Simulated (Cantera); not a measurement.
Standard-state values (1 bar) from the NASA 1993 polynomials, evaluated with Cantera. Values are per mole of reaction as written; species without (g) are pure solids or liquids, kept so even where they would boil at 1 bar.

CrO₃(g) + 3 H₂(g) + N(g) ⇌ CrN + 3 H₂O(g), with ΔH° = -1022.6 kJ and ΔS° = -207.9 J/K at 300 K.

Task: How far is the shortcut ΔG° ≈ ΔH°(300 K) − T·ΔS°(300 K) from the full temperature-dependent value at 598, 623, 648, 673, 698, 723, 748, 773, 798, 823, 848 K?

Result: 
| T (K) | shortcut (kJ) | full (kJ) | difference (kJ) | difference in log10 K |
|---|---|---|---|---|
| 598 | -898.3 | -896.2 | -2.1 | 0.18 |
| 623 | -893.1 | -890.6 | -2.4 | 0.20 |
| 648 | -887.9 | -885.0 | -2.8 | 0.23 |
| 673 | -882.7 | -879.5 | -3.2 | 0.25 |
| 698 | -877.5 | -873.8 | -3.6 | 0.27 |
| 723 | -872.3 | -868.2 | -4.1 | 0.29 |
| 748 | -867.1 | -862.6 | -4.5 | 0.31 |
| 773 | -861.9 | -856.9 | -5.0 | 0.34 |
| 798 | -856.7 | -851.2 | -5.5 | 0.36 |
| 823 | -851.5 | -845.5 | -5.9 | 0.38 |
| 848 | -846.3 | -839.8 | -6.5 | 0.40 |
The shortcut ignores the heat-capacity change of the reaction.
